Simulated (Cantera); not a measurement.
Source: NASA polynomial tables (part measured, part estimated), evaluated in Cantera. Values are per mole of reaction as written; species without (g) are pure solids or liquids, kept so even where they would boil at 1 bar. ZrN: taken at fixed stoichiometry.

ZrN + O2(g) ⇌ Zr + NO2(g), with ΔH° = 399.4 kJ and ΔS° = 34.9 J/K at 300 K.

Problem. How far is the shortcut ΔG° ≈ ΔH°(300 K) − T·ΔS°(300 K) from the full temperature-dependent value at 475, 525, 575, 625, 675, 725, 775, 825, 875, 925, 975 K?

Solution. 
| T (K) | shortcut (kJ) | full (kJ) | difference (kJ) | difference in log10 K |
|---|---|---|---|---|
| 475 | 382.8 | 383.2 | -0.3 | 0.04 |
| 525 | 381.1 | 381.6 | -0.5 | 0.05 |
| 575 | 379.3 | 380.1 | -0.8 | 0.07 |
| 625 | 377.6 | 378.7 | -1.1 | 0.09 |
| 675 | 375.9 | 377.2 | -1.4 | 0.11 |
| 725 | 374.1 | 375.8 | -1.7 | 0.12 |
| 775 | 372.4 | 374.4 | -2.0 | 0.14 |
| 825 | 370.6 | 373.0 | -2.4 | 0.15 |
| 875 | 368.9 | 371.7 | -2.8 | 0.17 |
| 925 | 367.1 | 370.3 | -3.2 | 0.18 |
| 975 | 365.4 | 369.0 | -3.6 | 0.19 |
The shortcut ignores the heat-capacity change of the reaction.
